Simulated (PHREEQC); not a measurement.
Part of a PHREEQC output (ion-association model, wateq4f.dat) (species under 1e-09 mol/kgw left out):

```
Initial solution 1.

-----------------------------Solution composition------------------------------

	Elements           Molality       Moles

	Cl                3.500e-02   3.500e-02
	Cu(2)             1.000e-02   1.000e-02
	Fe(3)             5.000e-03   5.000e-03
	N(5)              1.600e-04   1.600e-04

----------------------------Description of solution----------------------------

                                       pH  =   2.388      Charge balance
                                       pe  =   4.000
                        Activity of water  =   0.999
                 Ionic strength (mol/kgw)  =   4.656e-02
                       Mass of water (kg)  =   1.000e+00
                 Total alkalinity (eq/kg)  =  -1.016e-02
                       Temperature (°C)  =  70.00
                  Electrical balance (eq)  =   1.260e-15
 Percent error, 100*(Cat-|An|)/(Cat+|An|)  =   0.00
                               Iterations  =  12
                                  Total H  = 1.110220e+02
                                  Total O  = 5.551138e+01

----------------------------Distribution of species----------------------------

                                               Log       Log       Log    mole V
   Species          Molality    Activity  Molality  Activity     Gamma  cm³/mol

   H+              4.839e-03   4.092e-03    -2.315    -2.388    -0.073      0.00
   H2O             5.551e+01   9.991e-01     1.744    -0.000     0.000     18.43
Cl            3.500e-02
   Cl-             3.227e-02   2.591e-02    -1.491    -1.586    -0.095     (0)
   CuCl+           2.124e-03   1.713e-03    -2.673    -2.766    -0.093     (0)
   FeCl+2          5.107e-04   2.263e-04    -3.292    -3.645    -0.353     (0)
   CuCl2           3.599e-05   3.638e-05    -4.444    -4.439     0.005     (0)
   FeCl2+          9.359e-06   7.585e-06    -5.029    -5.120    -0.091     (0)
   FeCl3           1.945e-08   1.966e-08    -7.711    -7.706     0.005     (0)
   CuCl3-          8.291e-09   6.688e-09    -8.081    -8.175    -0.093     (0)
Cu(2)         1.000e-02
   Cu+2            7.840e-03   3.620e-03    -2.106    -2.441    -0.336     (0)
   CuCl+           2.124e-03   1.713e-03    -2.673    -2.766    -0.093     (0)
   CuCl2           3.599e-05   3.638e-05    -4.444    -4.439     0.005     (0)
   CuOH+           1.096e-08   8.840e-09    -7.960    -8.054    -0.093     (0)
   CuCl3-          8.291e-09   6.688e-09    -8.081    -8.175    -0.093     (0)
   Cu2(OH)2+2      3.845e-09   1.659e-09    -8.415    -8.780    -0.365     (0)
Fe(3)         5.000e-03
   FeOH+2          2.976e-03   1.319e-03    -2.526    -2.880    -0.353     (0)
   Fe(OH)2+        5.734e-04   4.698e-04    -3.242    -3.328    -0.087     (0)
   FeCl+2          5.107e-04   2.263e-04    -3.292    -3.645    -0.353     (0)
   Fe+3            3.789e-04   8.373e-05    -3.421    -4.077    -0.656     (0)
   Fe2(OH)2+4      2.685e-04   9.307e-06    -3.571    -5.031    -1.460     (0)
   FeCl2+          9.359e-06   7.585e-06    -5.029    -5.120    -0.091     (0)
   Fe3(OH)4+5      4.735e-06   2.477e-08    -5.325    -7.606    -2.281     (0)
   Fe(OH)3         8.037e-08   8.124e-08    -7.095    -7.090     0.005     (0)
   FeCl3           1.945e-08   1.966e-08    -7.711    -7.706     0.005     (0)
N(5)          1.600e-04
   NO3-            1.600e-04   1.274e-04    -3.796    -3.895    -0.099     (0)

------------------------------Saturation indices-------------------------------

  Phase               SI** log IAP   log K(343 K,   1 atm)

  Atacamite        -4.85      0.69    5.54  Cu2(OH)3Cl
  Cu(OH)2          -4.84      2.33    7.17  Cu(OH)2
  Cu2(OH)3NO3      -9.19     -1.61    7.57  Cu2(OH)3NO3
  Fe(OH)2.7Cl.3     4.93      1.89   -3.04  Fe(OH)2.7Cl0.3
  Fe(OH)3(a)       -1.81      3.09    4.89  Fe(OH)3
  Goethite          5.48      3.09   -2.39  FeOOH
  H2(g)           -12.78    -16.10   -3.32  H2
  H2O(g)           -0.50     -0.00    0.50  H2O
  Hematite         13.15      6.17   -6.97  Fe2O3
  Maghemite        -0.21      6.17    6.39  Fe2O3
  Melanothallite   -8.16     -5.61    2.55  CuCl2
  O2(g)           -44.48    -47.57   -3.09  O2
  Tenorite         -3.82      2.33    6.16  CuO

**For a gas, SI = log10(fugacity). Fugacity = pressure * phi / 1 atm.
  For ideal gases, phi = 1.
```

Task: What share of the Fe does its main species hold, and what mean charge does dissolved Fe carry?

Result: FeOH+2 holds 60 % of the Fe; over all its species the charge per Fe is 1.96.

This is a speciation only: nothing precipitates in the calculation. The solution is supersaturated, for example in Hematite (slow to form), Goethite (slow to form), so a real one may precipitate; this is no full list. Complexes and solids missing from the database can't appear. Away from 25 °C the constants follow the database's enthalpies or fits; those with neither stay at their 25 °C values. Rows of some solids may be left out of the saturation table. The pe isn't typed and stays at its default of 4, so the indices of metals, sulfur and redox gases mean little. Solids whose constants lack an enthalpy keep their 25 °C log K in the table.
